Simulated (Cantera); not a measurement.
**Reactions in the system H-Nb-O**

Source: NASA polynomial tables (part measured, part estimated), evaluated in Cantera. Values are per mole of reaction as written; species without (g) are pure solids or liquids, kept so even where they would boil at 1 bar. NbO: taken at fixed stoichiometry.

2 NbO + 2 H(g) → 2 Nb + H₂O₂(g)

```
T (K)  ΔH° (kJ)  ΔS° (J/K)  ΔG° (kJ)  log10 K
-----  --------  ---------  --------  -------
1050      245.1      -51.8     299.4   -14.90
1125      243.1      -53.5     303.4   -14.09
1200      241.2      -55.2     307.5   -13.38
1275      239.3      -56.7     311.7   -12.77
1350      237.5      -58.1     316.0   -12.23
1425      235.6      -59.5     320.4   -11.74
1500      233.8      -60.7     324.9   -11.31
1575      232.0      -61.9     329.5   -10.93
1650      230.2      -63.0     334.2   -10.58
1725      228.5      -64.0     338.9   -10.26
1800      226.7      -65.0     343.8    -9.98
```
